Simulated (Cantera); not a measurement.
Equilibrium for metals in furnace atmospheres: Pb + NH3 + CO

Feed: 1 mol Pb, 0.45 mol NH3, 0.7 mol CO, equilibrated at 1330 Pa.

Cantera equilibrium calculation (NASA polynomials, part measured and part estimated; ideal gas, pure solids and liquids). Candidate condensed phases: C, C6H6, C7H8, C8H18, H2O, Pb, PbO, PbO2, Pb3O4; 139 gas species. The numbers say what is thermodynamically allowed, not how fast it happens.

At 925 °C the condensed part is C(graphite) + Pb(l). At 1025 °C the condensed part is Pb(l). From 1125 °C to 1725 °C nothing is condensed. The main Pb-bearing gas is Pb throughout.

```json
[
 {"T (°C)": "925", "x CO": "0.417", "x H2": "0.402", "x Pb": "0.0468", "x N2": "0.134", "x H": "1.04e-6", "x H2O": "5.93e-5", "n C(graphite)": "8.85e-5", "n Pb(l)": "0.921"},
 {"T (°C)": "1025", "x CO": "0.354", "x H2": "0.341", "x Pb": "0.192", "x N2": "0.114", "x H": "5.42e-6", "x H2O": "2.23e-5", "n C(graphite)": "0", "n Pb(l)": "0.620"},
 {"T (°C)": "1125", "x CO": "0.269", "x H2": "0.260", "x Pb": "0.385", "x N2": "0.0865", "x H": "2.09e-5", "x H2O": "1.37e-5", "n C(graphite)": "0", "n Pb(l)": "0"},
 {"T (°C)": "1225", "x CO": "0.269", "x H2": "0.260", "x Pb": "0.385", "x N2": "0.0865", "x H": "7.58e-5", "x H2O": "1.37e-5", "n C(graphite)": "0", "n Pb(l)": "0"},
 {"T (°C)": "1325", "x CO": "0.269", "x H2": "0.259", "x Pb": "0.385", "x N2": "0.0865", "x H": "0.000235", "x H2O": "1.38e-5", "n C(graphite)": "0", "n Pb(l)": "0"},
 {"T (°C)": "1425", "x CO": "0.269", "x H2": "0.259", "x Pb": "0.384", "x N2": "0.0865", "x H": "0.000638", "x H2O": "1.40e-5", "n C(graphite)": "0", "n Pb(l)": "0"},
 {"T (°C)": "1525", "x CO": "0.269", "x H2": "0.259", "x Pb": "0.384", "x N2": "0.0865", "x H": "0.00155", "x H2O": "1.41e-5", "n C(graphite)": "0", "n Pb(l)": "0"},
 {"T (°C)": "1625", "x CO": "0.269", "x H2": "0.257", "x Pb": "0.384", "x N2": "0.0864", "x H": "0.00343", "x H2O": "1.41e-5", "n C(graphite)": "0", "n Pb(l)": "0"},
 {"T (°C)": "1725", "x CO": "0.268", "x H2": "0.255", "x Pb": "0.383", "x N2": "0.0862", "x H": "0.00702", "x H2O": "1.41e-5", "n C(graphite)": "0", "n Pb(l)": "0"}
]
```
x: gas mole fraction; n: condensed amount in mol.
